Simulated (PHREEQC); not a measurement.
PHREEQC input (ion-association model, wateq4f.dat):

```
SOLUTION_MASTER_SPECIES
  Tma  Tma+  0  Tma  74.145  # tetramethylammonium, taken as a free cation
SOLUTION_SPECIES
  Tma+ = Tma+
    -log_k 0
    -gamma 4.0 0
  PO4-3 + 3H+ = H3PO4  # constants of phreeqc.dat
    -log_k 21.721
    -delta_h -10.1 kJ
SOLUTION 1
  temp 20
  units mmol/kgw
  pH 7 charge
  F 180.035
  Tma 0.035
  Si 26
  N(-3) 52
  P 48
END
```

Output (species under 1e-10 mol/kgw left out):

```
Initial solution 1.

-----------------------------Solution composition------------------------------

	Elements           Molality       Moles

	F                 1.800e-01   1.800e-01
	N(-3)             5.200e-02   5.200e-02
	P                 4.800e-02   4.800e-02
	Si                2.600e-02   2.600e-02
	Tma               3.500e-05   3.500e-05

----------------------------Description of solution----------------------------

                                       pH  =   1.801      Charge balance
                                       pe  =   4.000
                        Activity of water  =   0.997
                 Ionic strength (mol/kgw)  =   9.714e-02
                       Mass of water (kg)  =   1.000e+00
                 Total alkalinity (eq/kg)  =  -1.760e-01
                       Temperature (°C)  =  20.00
                  Electrical balance (eq)  =  -1.526e-13
 Percent error, 100*(Cat-|An|)/(Cat+|An|)  =  -0.00
                               Iterations  =  16
                                  Total H  = 1.113884e+02
                                  Total O  = 5.569822e+01

----------------------------Distribution of species----------------------------

                                               Log       Log       Log    mole V
   Species          Molality    Activity  Molality  Activity     Gamma  cm³/mol

   H+              1.910e-02   1.581e-02    -1.719    -1.801    -0.082      0.00
   H2O             5.551e+01   9.971e-01     1.744    -0.001     0.000     18.05
F             1.800e-01
   SiF6-2          2.600e-02   9.945e-03    -1.585    -2.002    -0.417     (0)
   HF              2.005e-02   2.051e-02    -1.698    -1.688     0.010     (0)
   H2F2            1.281e-03   1.310e-03    -2.893    -2.883     0.010     (0)
   F-              1.235e-03   9.454e-04    -2.908    -3.024    -0.116     (0)
   HF2-            9.320e-05   7.134e-05    -4.031    -4.147    -0.116     (0)
N(-3)         5.200e-02
   NH4+            5.200e-02   4.079e-02    -1.284    -1.389    -0.105     (0)
   NH3             1.026e-09   1.026e-09    -8.989    -8.989     0.000     (0)
P             4.800e-02
   H3PO4           3.019e-02   3.088e-02    -1.520    -1.510     0.010     (0)
   H2PO4-          1.781e-02   1.409e-02    -1.749    -1.851    -0.102     (0)
   HPO4-2          1.406e-07   5.379e-08    -6.852    -7.269    -0.417     (0)
Si            2.600e-02
   SiF6-2          2.600e-02   9.945e-03    -1.585    -2.002    -0.417     (0)
   H4SiO4          8.916e-08   9.117e-08    -7.050    -7.040     0.010     (0)
Tma           3.500e-05
   Tma+            3.500e-05   2.705e-05    -4.456    -4.568    -0.112     (0)

------------------------------Saturation indices-------------------------------

  Phase               SI** log IAP   log K(293 K,   1 atm)

  Chalcedony       -3.43     -7.04   -3.61  SiO2
  Cristobalite     -3.38     -7.04   -3.66  SiO2
  H2(g)           -11.60    -14.73   -3.13  H2
  H2O(g)           -1.64     -0.00    1.64  H2O
  NH3(g)          -10.86     -8.99    1.87  NH3
  O2(g)           -61.71    -64.56   -2.85  O2
  Quartz           -2.98     -7.04   -4.06  SiO2
  Silicagel        -3.96     -7.04   -3.07  SiO2
  SiO2(a)          -4.28     -7.04   -2.75  SiO2

**For a gas, SI = log10(fugacity). Fugacity = pressure * phi / 1 atm.
  For ideal gases, phi = 1.
```

This is a speciation only: nothing precipitates in the calculation. (CH3)4N+ isn't in the database: it is added as a free cation with an ion size of 4 Å. H3PO4, which wateq4f.dat lacks, is added to it with the constant of phreeqc.dat. SiF6-2 is the database's only silicon fluoride. Rows of some solids may be left out of the saturation table. The pe isn't typed and stays at its default of 4, so the indices of metals, sulfur and redox gases mean little.
